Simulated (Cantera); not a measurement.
What does this Cantera script print?

```python
import numpy as np
import cantera as ct

gas_names = """
    O2 F2
""".split()
cond_names = """
    Sr(L) SrF2(s) SrO(s)
""".split()


# ... load() reads the species with a 1 bar reference pressure and builds the phases ...
species = {s.name: s for s in load("nasa_gas.yaml", gas_names) + load("nasa_condensed.yaml", cond_names)}
T = 1700
g = {n: (s.thermo.h(T) - T * s.thermo.s(T)) / (ct.gas_constant * T * np.log(10)) for n, s in species.items()}
valid = cond_names  # the entries whose range holds T


def stable(la, lb):
    # potentials (over RT ln 10) of the two non-metals from log10 p(O2) and log10 p(F2) in bar
    mu = {}
    mu["O"] = (g["O2"] + la) / 2
    mu["F"] = (g["F2"] + lb) / 2
    cost = {}
    for n in valid:
        c = species[n].composition
        cost[n] = (g[n] - sum(c.get(e, 0) * m for e, m in mu.items())) / c["Sr"]
    return min(cost, key=cost.get)


results = []
for lb in [1, -0.7, -2.4, -4.1, -5.8, -7.5, -9.2, -10.9, -12.6, -14.3, -16]:
    row = [stable(la, lb) for la in [-12, -11.4, -10.7, -10.1, -9.5, -8.8, -8.2, -7.6, -6.9, -6.3, -5.7, -5.1, -4.4, -3.8, -3.2, -2.5, -1.9, -1.3, -0.6, 0]]
    results.append(row)
    print(f"{lb:6.1f}  " + " ".join(f"{valid.index(n):x}" for n in row))
print("key: " + ", ".join(f"{i:x} {n}" for i, n in enumerate(valid)))
```

It prints:

```
   1.0  1 1 1 1 1 1 1 1 1 1 1 1 1 1 1 1 1 1 1 1
  -0.7  1 1 1 1 1 1 1 1 1 1 1 1 1 1 1 1 1 1 1 1
  -2.4  1 1 1 1 1 1 1 1 1 1 1 1 1 1 1 1 1 1 1 1
  -4.1  1 1 1 1 1 1 1 1 1 1 1 1 1 1 1 1 1 1 1 1
  -5.8  1 1 1 1 1 1 1 1 1 1 1 1 1 1 1 1 1 1 1 1
  -7.5  1 1 1 1 1 1 1 1 1 1 1 1 1 1 1 1 1 1 1 1
  -9.2  1 1 1 1 1 1 1 1 1 1 1 1 1 1 1 1 1 1 1 1
 -10.9  1 1 1 1 1 1 1 1 1 1 1 1 1 1 1 1 1 1 1 1
 -12.6  1 1 1 1 1 1 1 1 1 1 1 1 1 1 1 1 1 1 1 1
 -14.3  1 1 1 1 1 1 1 1 1 1 1 1 1 1 1 1 1 1 1 1
 -16.0  1 1 1 1 1 1 1 1 1 1 1 1 1 1 1 1 1 1 1 2
key: 0 Sr(L), 1 SrF2(s), 2 SrO(s)
```

Standard-state values (1 bar) from the NASA 1993 polynomials, evaluated with Cantera. Not in the tables: the peroxide, oxide halides. Part of the grid cannot be reached: there another gas would pass 10 bar, or a non-metal would condense.
